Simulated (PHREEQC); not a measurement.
Na2CO3 is added in steps, without added water, to 1 kg of water holding 0.0035 mol KH2PO4, 6.8e-05 mol HF and 5.6e-05 mol H3AsO4, at 66 °C. O2 is buffered at 0.21 atm. No CO2 enters from the air. Solids allowed: Nahcolite, Natron. Others were left out.

Base run: PHREEQC, ion-association model, wateq4f.dat. Each further column changes one thing. The table gives H2AsO4- (mol/kgw).

```json
[
 {"Na2CO3 added (mol)": "0", "base": "5.50e-5", "Debye-Hückel limiting law": "5.50e-5", "metal-ligand complexes left out": "5.50e-5", "all activity coefficients set to 1": "…", "Davies equation for every ion": "5.50e-5"},
 {"Na2CO3 added (mol)": "0.001031", "base": "3.66e-5", "Debye-Hückel limiting law": "3.66e-5", "metal-ligand complexes left out": "3.65e-5", "all activity coefficients set to 1": "3.72e-5", "Davies equation for every ion": "3.67e-5"},
 {"Na2CO3 added (mol)": "0.001719", "base": "2.61e-5", "Debye-Hückel limiting law": "2.61e-5", "metal-ligand complexes left out": "2.60e-5", "all activity coefficients set to 1": "2.68e-5", "Davies equation for every ion": "2.62e-5"},
 {"Na2CO3 added (mol)": "0.00275", "base": "1.20e-5", "Debye-Hückel limiting law": "1.20e-5", "metal-ligand complexes left out": "1.19e-5", "all activity coefficients set to 1": "1.26e-5", "Davies equation for every ion": "1.21e-5"},
 {"Na2CO3 added (mol)": "0.003781", "base": "1.49e-6", "Debye-Hückel limiting law": "1.47e-6", "metal-ligand complexes left out": "1.22e-6", "all activity coefficients set to 1": "1.75e-6", "Davies equation for every ion": "1.50e-6"},
 {"Na2CO3 added (mol)": "0.004469", "base": "4.40e-7", "Debye-Hückel limiting law": "4.28e-7", "metal-ligand complexes left out": "3.16e-7", "all activity coefficients set to 1": "5.56e-7", "Davies equation for every ion": "4.43e-7"},
 {"Na2CO3 added (mol)": "0.0055", "base": "2.13e-7", "Debye-Hückel limiting law": "2.05e-7", "metal-ligand complexes left out": "1.45e-7", "all activity coefficients set to 1": "2.79e-7", "Davies equation for every ion": "2.14e-7"},
 {"Na2CO3 added (mol)": "0.006531", "base": "1.45e-7", "Debye-Hückel limiting law": "1.38e-7", "metal-ligand complexes left out": "9.44e-8", "all activity coefficients set to 1": "…", "Davies equation for every ion": "1.46e-7"},
 {"Na2CO3 added (mol)": "0.007219", "base": "1.21e-7", "Debye-Hückel limiting law": "1.15e-7", "metal-ligand complexes left out": "7.69e-8", "all activity coefficients set to 1": "1.67e-7", "Davies equation for every ion": "1.22e-7"},
 {"Na2CO3 added (mol)": "0.00825", "base": "9.83e-8", "Debye-Hückel limiting law": "9.25e-8", "metal-ligand complexes left out": "…", "all activity coefficients set to 1": "1.39e-7", "Davies equation for every ion": "9.91e-8"},
 {"Na2CO3 added (mol)": "0.009281", "base": "8.37e-8", "Debye-Hückel limiting law": "7.81e-8", "metal-ligand complexes left out": "4.98e-8", "all activity coefficients set to 1": "1.21e-7", "Davies equation for every ion": "8.44e-8"},
 {"Na2CO3 added (mol)": "0.009969", "base": "7.66e-8", "Debye-Hückel limiting law": "7.10e-8", "metal-ligand complexes left out": "4.46e-8", "all activity coefficients set to 1": "1.12e-7", "Davies equation for every ion": "7.72e-8"},
 {"Na2CO3 added (mol)": "0.011", "base": "6.82e-8", "Debye-Hückel limiting law": "6.27e-8", "metal-ligand complexes left out": "3.87e-8", "all activity coefficients set to 1": "1.02e-7", "Davies equation for every ion": "6.88e-8"}
]
```

Question: What belongs in the gaps?

Answer: 
- 0, all activity coefficients set to 1: 5.49e-5
- 0.006531, all activity coefficients set to 1: 1.96e-7
- 0.00825, metal-ligand complexes left out: 6.04e-8

H3PO4, which wateq4f.dat lacks, is added to it with the constant of phreeqc.dat. Constants without temperature data keep their 25 °C values here.
